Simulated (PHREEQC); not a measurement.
Part of a PHREEQC output (ion-association model, phreeqc.dat) (species under 1e-09 mol/kgw left out):

```
Initial solution 1.

-----------------------------Solution composition------------------------------

	Elements           Molality       Moles

	Cl                1.001e-01   1.001e-01
	Cu(2)             2.200e-01   2.200e-01
	Na                3.400e-04   3.400e-04
	S(6)              2.202e-01   2.202e-01
	Zn                4.900e-02   4.900e-02

----------------------------Description of solution----------------------------

                                       pH  =   3.167      Charge balance
                                       pe  =   4.000
    Specific Conductance (µS/cm,  10°C)  = 14095
                        Density (g/cm³)  =   1.04102
                               Volume (L)  =   1.00084
                        Activity of water  =   0.992
                 Ionic strength (mol/kgw)  =   5.434e-01
                       Mass of water (kg)  =   1.000e+00
                 Total alkalinity (eq/kg)  =  -2.100e-03
                       Temperature (°C)  =  10.00
                  Electrical balance (eq)  =  -4.228e-12
 Percent error, 100*(Cat-|An|)/(Cat+|An|)  =  -0.00
                               Iterations  =  10
                                  Total H  = 1.110145e+02
                                  Total O  = 5.638690e+01

----------------------------Distribution of species----------------------------

                                               Log       Log       Log    mole V
   Species          Molality    Activity  Molality  Activity     Gamma  cm³/mol

   H+              8.886e-04   6.803e-04    -3.051    -3.167    -0.116      0.00
   H2O             5.551e+01   9.922e-01     1.744    -0.003     0.000     18.02
Cl            1.001e-01
   Cl-             9.563e-02   6.221e-02    -1.019    -1.206    -0.187     17.97
   CuCl+           3.688e-03   2.397e-03    -2.433    -2.620    -0.187      6.42
   ZnCl+           6.106e-04   3.969e-04    -3.214    -3.401    -0.187    -33.87
   CuCl2           5.958e-05   6.752e-05    -4.225    -4.171     0.054      8.95
   ZnCl2           2.141e-05   2.427e-05    -4.669    -4.615     0.054    139.27
   ZnCl3-          2.370e-06   1.541e-06    -5.625    -5.812    -0.187     11.42
   ZnCl4-2         1.967e-07   4.239e-08    -6.706    -7.373    -0.667    146.11
   CuCl3-          1.733e-08   1.127e-08    -7.761    -7.948    -0.187     (0)
   ZnOHCl          1.261e-08   1.429e-08    -7.899    -7.845     0.054     (0)
Cu(2)         2.200e-01
   Cu+2            1.238e-01   3.103e-02    -0.907    -1.508    -0.601    -25.51
   CuSO4           9.244e-02   1.048e-01    -1.034    -0.980     0.054     10.72
   CuCl+           3.688e-03   2.397e-03    -2.433    -2.620    -0.187      6.42
   CuCl2           5.958e-05   6.752e-05    -4.225    -4.171     0.054      8.95
   CuOH+           6.962e-07   4.525e-07    -6.157    -6.344    -0.187     (0)
   Cu2(OH)2+2      6.190e-08   1.868e-08    -7.208    -7.729    -0.520     (0)
   CuCl3-          1.733e-08   1.127e-08    -7.761    -7.948    -0.187     (0)
   Cu(OH)2         1.217e-09   1.379e-09    -8.915    -8.860     0.054     (0)
Na            3.400e-04
   Na+             3.127e-04   2.262e-04    -3.505    -3.646    -0.141     -1.47
   NaSO4-          2.732e-05   1.891e-05    -4.564    -4.723    -0.160     20.24
S(6)          2.202e-01
   CuSO4           9.244e-02   1.048e-01    -1.034    -0.980     0.054     10.72
   SO4-2           8.999e-02   1.844e-02    -1.046    -1.734    -0.688     14.06
   ZnSO4           1.607e-02   1.821e-02    -1.794    -1.740     0.054     24.76
   Zn(SO4)2-2      1.022e-02   3.083e-03    -1.991    -2.511    -0.520    -20.88
   HSO4-           1.212e-03   8.984e-04    -2.916    -3.047    -0.130     39.46
   NaSO4-          2.732e-05   1.891e-05    -4.564    -4.723    -0.160     20.24
Zn            4.900e-02
   Zn+2            2.208e-02   4.757e-03    -1.656    -2.323    -0.667    -23.25
   ZnSO4           1.607e-02   1.821e-02    -1.794    -1.740     0.054     24.76
   Zn(SO4)2-2      1.022e-02   3.083e-03    -1.991    -2.511    -0.520    -20.88
   ZnCl+           6.106e-04   3.969e-04    -3.214    -3.401    -0.187    -33.87
   ZnCl2           2.141e-05   2.427e-05    -4.669    -4.615     0.054    139.27
   ZnCl3-          2.370e-06   1.541e-06    -5.625    -5.812    -0.187     11.42
   ZnCl4-2         1.967e-07   4.239e-08    -6.706    -7.373    -0.667    146.11
   ZnOHCl          1.261e-08   1.429e-08    -7.899    -7.845     0.054     (0)
   ZnOH+           3.097e-09   2.296e-09    -8.509    -8.639    -0.130     (0)

------------------------------Saturation indices-------------------------------

  Phase               SI** log IAP   log K(283 K,   1 atm)

  H2(g)           -14.36    -17.42   -3.05  H2
  H2O(g)           -1.91     -0.00    1.91  H2O
  Halite           -6.41     -4.85    1.56  NaCl
  O2(g)           -59.89    -62.65   -2.77  O2
  Zn(OH)2(e)       -7.49      4.01   11.50  Zn(OH)2

**For a gas, SI = log10(fugacity). Fugacity = pressure * phi / 1 atm.
  For ideal gases, phi = 1.
```

Question: What share of the Cu does its main species hold, and what mean charge does dissolved Cu carry?

Answer: Cu+2 holds 56 % of the Cu; over all its species the charge per Cu is 1.14.

No solid was allowed to form. At this temperature some constants are extrapolated from 25 °C, and those without enthalpy data are left unchanged. Rows of some solids may be left out of the saturation table. The pe isn't typed and stays at its default of 4, so the indices of metals, sulfur and redox gases mean little. The printed conductance leaves out ions that have no diffusion coefficient in the database. Solids whose constants lack an enthalpy keep their 25 °C log K in the table.
